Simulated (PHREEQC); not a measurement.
Predominance of Fe at 25 °C: total Fe 4e-05 mol/kgw, in an inert sodium salt; pH is set by adding NaOH or an inert acid, and the ionic strength runs from 0.10 to 0.25 mol/kgw over the map. No CO2 enters from the air. The second axis is log10 of total F in mol/kgw; Fe is present as Fe(3), under 0.21 atm of O2. Only these solids could form: Hematite.  Each point names the form that holds most of the Fe.

The numbers come from PHREEQC with the ion-association model, wateq4f.dat.

```
log total F | pH from 1 to 13 in steps of 1
  -2.6 | CDAAAAAAAAAAA
 -2.93 | CAAAAAAAAAAAA
 -3.27 | CAAAAAAAAAAAA
  -3.6 | CAAAAAAAAAAAA
 -3.93 | BAAAAAAAAAAAA
 -4.27 | BAAAAAAAAAAAA
  -4.6 | BAAAAAAAAAAAA
 -4.93 | BAAAAAAAAAAAA
 -5.27 | BAAAAAAAAAAAA
  -5.6 | BAAAAAAAAAAAA
 -5.93 | BAAAAAAAAAAAA
 -6.27 | BAAAAAAAAAAAA
  -6.6 | BAAAAAAAAAAAA
```

Key: A = Hematite (solid), B = Fe+3, C = FeF+2, D = FeF2+.

Phases and species missing from the database can't appear, and slow reactions may keep a real system off this map. Fluoro complexes past AlF4- and FeF3 are missing from the database.
